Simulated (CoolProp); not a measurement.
R1234yf at 293.15 K and 1.6 MPa flows at 3.2 m/s in a round tube of 4.6 mm bore and 0.25 µm roughness, fully developed (64/Re and Nu = 3.66 if laminar; Colebrook and Gnielinski if turbulent). Each further row changes one setting.

Computed with CoolProp (reference Helmholtz-energy equation of state, Lemmon 2022).

| case | Reynolds number | Darcy friction factor | pressure drop (Pa/m) | heat-transfer coefficient (W/(m² K)) | mass flow (kg/h) |
|---|---|---|---|---|---|
| as stated | 104000 | 0.0181 | 22600 | 6320 | 214 |
| velocity 6.4 m/s | 207000 | 0.0160 | 79400 | 11500 | 427 |
| diameter 9.2 mm | 207000 | 0.0158 | 9790 | 5670 | 855 |

Viscosity comes from a separate model (Bell 2016), an estimate that may be off by 10 % or more. Thermal conductivity comes from a separate model (Perkins 2011).
